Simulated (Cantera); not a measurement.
Feed: 1 mol SiCl4, 0.069 mol C3H8, 250 mol H2, 0.12 mol CH4.

Points: T (K) = 1498, 1548, 1598, 1648, 1698, 1748, 1798, 1848, 1898, 1948; P (Pa) = 100, 240, 560, 1300, 3200, 7500, 18000, 42000, 100000.

Cantera's Mixture.equilibrate('TP', solver="vcs", rtol=1e-11, max_steps=5000) on the NASA tables stopped like this:

```
ERROR: FAILURE its = 5001!

*******************************************************************************
CanteraError thrown by MultiPhase::equilibrate:
VCS solver failed. Return code: -1
*******************************************************************************
```

### Question
What got this run through?

### Answer
Several could match; the one computed here: The failure is numerical, not chemical. The same input converged with solver="gibbs", rtol=1e-10, max_steps=50000, and the result passed a check of the equilibrium conditions:
```
   1498        100  Si(cr) + SiC(b)
   1548        100  Si(cr) + SiC(b)
   1598        100  Si(cr) + SiC(b)
   1648        100  Si(cr) + SiC(b)
   1698        100  Si(L) + SiC(b)
   1748        100  Si(L) + SiC(b)
   1798        100  SiC(b)
   1848        100  SiC(b)
   1898        100  SiC(b)
   1948        100  SiC(b)
   1498        240  Si(cr) + SiC(b)
   1548        240  Si(cr) + SiC(b)
   1598        240  Si(cr) + SiC(b)
   1648        240  Si(cr) + SiC(b)
   1698        240  Si(L) + SiC(b)
   1748        240  Si(L) + SiC(b)
   1798        240  Si(L) + SiC(b)
   1848        240  SiC(b)
   1898        240  SiC(b)
   1948        240  SiC(b)
   1498        560  Si(cr) + SiC(b)
   1548        560  Si(cr) + SiC(b)
   1598        560  Si(cr) + SiC(b)
   1648        560  Si(cr) + SiC(b)
   1698        560  Si(L) + SiC(b)
   1748        560  Si(L) + SiC(b)
   1798        560  Si(L) + SiC(b)
   1848        560  Si(L) + SiC(b)
   1898        560  SiC(b)
   1948        560  SiC(b)
   1498       1300  Si(cr) + SiC(b)
   1548       1300  Si(cr) + SiC(b)
   1598       1300  Si(cr) + SiC(b)
   1648       1300  Si(cr) + SiC(b)
   1698       1300  Si(L) + SiC(b)
   1748       1300  Si(L) + SiC(b)
   1798       1300  Si(L) + SiC(b)
   1848       1300  Si(L) + SiC(b)
   1898       1300  Si(L) + SiC(b)
   1948       1300  SiC(b)
   1498       3200  Si(cr) + SiC(b)
   1548       3200  Si(cr) + SiC(b)
   1598       3200  Si(cr) + SiC(b)
   1648       3200  Si(cr) + SiC(b)
   1698       3200  Si(L) + SiC(b)
   1748       3200  Si(L) + SiC(b)
   1798       3200  Si(L) + SiC(b)
   1848       3200  Si(L) + SiC(b)
   1898       3200  Si(L) + SiC(b)
   1948       3200  Si(L) + SiC(b)
   1498       7500  Si(cr) + SiC(b)
   1548       7500  Si(cr) + SiC(b)
   1598       7500  Si(cr) + SiC(b)
   1648       7500  Si(cr) + SiC(b)
   1698       7500  Si(L) + SiC(b)
   1748       7500  Si(L) + SiC(b)
   1798       7500  Si(L) + SiC(b)
   1848       7500  Si(L) + SiC(b)
   1898       7500  Si(L) + SiC(b)
   1948       7500  Si(L) + SiC(b)
   1498    1.8e+04  Si(cr) + SiC(b)
   1548    1.8e+04  Si(cr) + SiC(b)
   1598    1.8e+04  Si(cr) + SiC(b)
   1648    1.8e+04  Si(cr) + SiC(b)
   1698    1.8e+04  Si(L) + SiC(b)
   1748    1.8e+04  Si(L) + SiC(b)
   1798    1.8e+04  Si(L) + SiC(b)
   1848    1.8e+04  Si(L) + SiC(b)
   1898    1.8e+04  Si(L) + SiC(b)
   1948    1.8e+04  Si(L) + SiC(b)
   1498    4.2e+04  Si(cr) + SiC(b)
   1548    4.2e+04  Si(cr) + SiC(b)
   1598    4.2e+04  Si(cr) + SiC(b)
   1648    4.2e+04  Si(cr) + SiC(b)
   1698    4.2e+04  Si(L) + SiC(b)
   1748    4.2e+04  Si(L) + SiC(b)
   1798    4.2e+04  Si(L) + SiC(b)
   1848    4.2e+04  Si(L) + SiC(b)
   1898    4.2e+04  Si(L) + SiC(b)
   1948    4.2e+04  Si(L) + SiC(b)
   1498      1e+05  Si(cr) + SiC(b)
   1548      1e+05  Si(cr) + SiC(b)
   1598      1e+05  Si(cr) + SiC(b)
   1648      1e+05  Si(cr) + SiC(b)
   1698      1e+05  Si(L) + SiC(b)
   1748      1e+05  Si(L) + SiC(b)
   1798      1e+05  Si(L) + SiC(b)
   1848      1e+05  Si(L) + SiC(b)
   1898      1e+05  Si(L) + SiC(b)
   1948      1e+05  Si(L) + SiC(b)
```

The gas is ideal and each condensed phase is pure. Mutual solubility and eutectic melting of coexisting phases are not modelled. The tables' values for SiCl3 are old estimates.
